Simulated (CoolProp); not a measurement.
The fluid at 315.34 K and 0.682 MPa flows at 1.9 m/s in a round tube of 4.6 mm bore and 1.5 µm roughness, fully developed (64/Re and Nu = 3.66 if laminar; Colebrook and Gnielinski if turbulent). The same conditions are run with several fluids, on thermodynamics alone (safety and materials aside).

The numbers come from the reference Helmholtz-energy equation of state of each fluid (C3F8 (R218): Lemmon 2006; propane: Lemmon 2009; CHF3 (R23): Penoncello 2003; propylene: Lemmon 2013) in CoolProp.

Q: Rank C3F8 (R218), propane, CHF3 (R23), propylene by Reynolds number, highest first.

A: C3F8 (R218) (37500), propane (12800), propylene (11400), CHF3 (R23) (10600)

```
fluid        Darcy friction factor  pressure drop (Pa/m)  heat-transfer coefficient (W/(m² K))  mass flow (kg/h)
-----------  ---------------------  --------------------  ------------------------------------  ----------------
C3F8 (R218)                 0.0233                   514                                   293              6.41
propane                     0.0295                   147                                   175              1.45
CHF3 (R23)                  0.0310                   231                                   112              2.16
propylene                   0.0303                   143                                   152              1.36
```

Transport values come from each fluid's own correlations; those of C3F8 (R218), propylene are estimates that may be off by 10 % or more.
